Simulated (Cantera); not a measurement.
A perfectly stirred reactor is fed with CH3OH : O2 : N2 = 1 : 2.05 : 7.73 (molar parts), at 0.870 bar; it is adiabatic with a 450 K inlet, and is followed from long to short residence time, starting on the burning branch (τ in s: 0.19, 0.086, 0.04, 0.019, 0.0086, 0.004, 0.0018, 0.00085, 0.0004, 0.00018, 8.5e-05, 3.9e-05).

Detailed kinetics in Cantera: GRI-Mech 3.0 (53 species, 325 reactions). GRI-Mech 3.0 was tuned for natural gas; its chemistry of methanol as a main component is partial and can be far from experiment.

One state of this run: T (K) = 1996; x CH3OH = 5.85e-6; x O2 = 0.0494; x C2H = <1e-12; x CH2O = 5.43e-6; x NO = 8.80e-5; x C2H6 = <1e-12; x H2O2 = 1.42e-7. x: mole fraction; the columns are a selection and need not sum to one.

Question: Which value of τ (s) does it belong to?
A) 0.040
B) 0.019
C) 0.086
D) 0.00085

Answer: B, 0.019
